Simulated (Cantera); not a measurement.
A freely propagating, adiabatic, planar premixed flame of C₂H₆ : O₂ : N₂ = 1 : 2.6 : 13.2 (molar parts), equivalence ratio 1.3, unburnt at 350 K and 3.65 atm; mixture-averaged transport, grid criteria slope 0.08 and curve 0.16, no radiation.

Computed with Cantera and GRI-Mech 3.0 (53 species, 325 reactions). Burning velocities carry a grid error of a few per cent, more on coarse grids.

x: mole fraction of selected species; z is measured from the peak of heat release.

```tsv
z (mm)	T (K)	u (m/s)	x C₂H₆	x O₂	x H₂	x HO₂	x H₂O₂	x CH₂
-1.17	350	0.0984	0.0594	0.154	0.00217	<1e-8	…	<1e-8
-0.778	356	0.100	0.0591	0.153	0.00579	1.47e-7	…	<1e-8
-0.584	379	0.107	0.0586	0.151	0.00996	8.67e-7	…	<1e-8
-0.389	498	0.143	0.0553	0.140	0.0168	8.09e-6	…	<1e-8
-0.195	907	0.267	0.0373	0.0989	0.0254	9.46e-5	…	<1e-8
-0.0973	1248	0.375	0.0161	0.0612	0.0296	0.000235	…	4.82e-8
0	1579	0.481	0.00106	0.0241	0.0319	5.29e-5	…	4.50e-6
0.0973	1740	0.530	2.76e-5	0.00743	0.0319	9.24e-6	…	6.90e-6
0.195	1795	0.546	6.66e-6	0.00260	0.0324	2.45e-6	…	3.34e-6
0.389	1824	0.554	1.65e-6	0.000582	0.0337	3.40e-7	…	7.37e-7
0.778	1833	0.557	3.63e-7	0.000112	0.0350	3.29e-8	<1e-8	1.20e-7
1.56	1836	0.557	1.30e-7	1.79e-5	0.0362	<1e-8	<1e-8	4.03e-8
3.11	1836	0.557	8.81e-8	1.29e-6	0.0373	<1e-8	<1e-8	2.87e-8
```

**Question.** Fill in the missing entries.

**Answer.** 
- -1.17, x H₂O₂: 1.08e-7
- -0.778, x H₂O₂: 1.66e-6
- -0.584, x H₂O₂: 8.66e-6
- -0.389, x H₂O₂: 4.95e-5
- -0.195, x H₂O₂: 0.000192
- -0.0973, x H₂O₂: 0.000140
- 0, x H₂O₂: 1.85e-6
- 0.0973, x H₂O₂: 3.26e-7
- 0.195, x H₂O₂: 1.07e-7
- 0.389, x H₂O₂: 1.78e-8
